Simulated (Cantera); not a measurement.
What does this Cantera script print?

```python
import numpy as np
import cantera as ct

gas_names = """
    C CCL CCL2 CCL3 CCL4 CH CHCL CHCL3 CH2 CH2CL2 CH3 CH3CL CH4 C2 C2CL2 C2CL4 C2CL6 C2H C2HCL
    C2H2,acetylene C2H2,vinylidene C2H3,vinyl C2H4 C2H5 C2H6 C3 C3H3,propargyl C3H4,allene C3H4,propyne
    C3H4,cyclo- C3H5,allyl C3H6,propylene C3H6,cyclo- C3H7,n-propyl C3H7,i-propyl C3H8 C4 C4H2
    C4H4,1,3-cyclo- C4H6,butadiene C4H6,2-butyne C4H6,cyclo- C4H8,1-butene C4H8,cis2-buten
    C4H8,tr2-butene C4H8,isobutene C4H8,cyclo- C4H9,n-butyl C4H9,i-butyl C4H9,s-butyl C4H9,t-butyl
    C4H10,isobutane C4H10,n-butane C5 C5H6,1,3cyclo- C5H8,cyclo- C5H10,1-pentene C5H10,cyclo-
    C5H11,pentyl C5H11,t-pentyl C5H12,n-pentane C5H12,i-pentane CH3C(CH3)2CH3 C6H2 C6H5,phenyl C6H6
    C6H10,cyclo- C6H12,1-hexene C6H12,cyclo- C6H13,n-hexyl C7H7,benzyl C7H8 C7H14,1-heptene
    C7H15,n-heptyl C7H16,n-heptane C8H8,styrene C8H10,ethylbenz C8H16,1-octene C8H17,n-octyl
    C8H18,isooctane C8H18,n-octane C9H19,n-nonyl C10H8,naphthale C10H21,n-decyl C12H9,o-bipheny
    C12H10,bipheny CL CL2 H HCL H2 Si SiC SiC2 SiC4H12 SiCL SiCL2 SiCL3 SiCL4 SiH SiHCL3 SiH2 SiH2CL2
    SiH3 SiH3CL SiH4 Si2 Si2C Si3
""".split()
cond_names = """
    C(gr) C6H6(L) C7H8(L) C8H18(L),n-octa Si(cr) Si(L) SiC(b)
""".split()


def load(file, names, dense=False):
    # The tables refer to 1 bar. Condensed volumes are neglected.
    table = {s.name: s for s in ct.Species.list_from_file(file)}
    out = []
    for n in names:
        d = dict(table[n].input_data)
        d["thermo"] = dict(d["thermo"], **{"reference-pressure": 1e5})
        if dense:
            d["equation-of-state"] = {"model": "constant-volume", "density": "1e6 g/cm^3"}
        out.append(ct.Species.from_dict(d))
    return out


gas = ct.Solution(thermo="ideal-gas", species=load("nasa_gas.yaml", gas_names))
cond = {s.name: ct.Solution(thermo="fixed-stoichiometry", species=[s], name=s.name)
        for s in load("nasa_condensed.yaml", cond_names, dense=True)}
atoms = {
    'CH3SiCl3': {'C': 1, 'H': 3, 'Si': 1, 'CL': 3},
    'C2H2': {'C': 2, 'H': 2},
    'H2': {'H': 2},
}
top_T = {'C(gr)': 4500, 'SiC(b)': 3050}  # K; cautious upper limits of use, not melting points


def equilibrate(T, P, feed):
    n = {}
    for name, mol in feed.items():
        for a, k in atoms[name].items():
            n[a] = n.get(a, 0.0) + k * mol
    gas.TPX = T, P, n
    mass = sum(n.values()) * gas.mean_molecular_weight
    gas.equilibrate("TP")
    valid = [c for c in cond.values() if c.min_temp <= T <= top_T.get(c.name, c.max_temp)]
    mix = ct.Mixture([(gas, mass / gas.mean_molecular_weight)] + [(c, 0.0) for c in valid])
    mix.T, mix.P = T, P
    mix.equilibrate("TP", solver="vcs", rtol=1e-11, max_steps=5000)
    return mix


results = []
feed = {'CH3SiCl3': 1, 'C2H2': 0.084, 'H2': 100}  # mol
T = 2673  # K
P = 1000  # Pa
mix = equilibrate(T, P, feed)
results.append((T, P, feed, dict(zip(mix.species_names, mix.species_moles))))
print(gas.report(threshold=1e-05))
for i in range(1, mix.n_phases):
    print(f"{mix.phase(i).name:16s} {mix.phase_moles(i):12.5e} mol")
```

Result:

```
       temperature   2673 K
          pressure   1000 Pa
           density   0.0001224 kg/m^3
  mean mol. weight   2.7204 kg/kmol
   phase of matter   gas

                          1 kg             1 kmol
                     ---------------   ---------------
          enthalpy        5.6982e+07        1.5501e+08  J
   internal energy        4.8812e+07        1.3279e+08  J
           entropy             84876         2.309e+05  J/K
    Gibbs function       -1.6989e+08       -4.6218e+08  J
 heat capacity c_p             11104             30207  J/K
 heat capacity c_v            8047.7             21893  J/K

                      mass frac. Y      mole frac. X     chem. pot. / RT
                     ---------------   ---------------   ---------------
                 C         0.0003515        7.9612e-05           -4.0781
                C2        0.00013826        1.5658e-05           -8.1562
               C2H         0.0020749        0.00022551           -20.956
    C2H2,acetylene          0.031635         0.0033051           -33.756
                C3         0.0011279        8.5152e-05           -12.234
                CL          0.096134         0.0073772           -27.423
                 H           0.14419           0.38913             -12.8
               HCL           0.21018          0.015683           -40.223
                H2           0.42714           0.57638           -25.599
                Si          0.069974         0.0067779           -12.908
              SiC2          0.014354         0.0007494           -21.064
              SiCL        0.00084988         3.639e-05           -40.331
               SiH         0.0011365        0.00010627           -25.708
     [  +96 minor]        0.00072024        4.5641e-05

C(gr)             0.00000e+00 mol
Si(L)             0.00000e+00 mol
SiC(b)            0.00000e+00 mol
```

Equilibrium computed with Cantera from the NASA thermochemical tables; the gas is ideal and each condensed phase is pure. The feed counts by its element totals alone. The tables' values for SiCl are old estimates; treat these amounts as uncertain.
